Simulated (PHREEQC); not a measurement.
Consider water at 25 °C with 0.054 mol/kgw HF, 0.00034 mol/kgw H2SiF6 and 7.9e-05 mol/kgw H3PO4. It is in equilibrium with CO2 at log p = -2 (atm). Otherwise closed; pH follows from the charge balance.

Computed with PHREEQC (ion-association model, phreeqc.dat).

Precipitation was switched off in this run.

What pH, ionic strength does the model give?

pH 2.19; ionic strength 0.00733 mol/kgw.

In which forms is P present?

H2PO4- 54 %, H3PO4 46 % of the P.

Complexes and solids missing from the database can't appear. SiF6-2 is the database's only silicon fluoride.
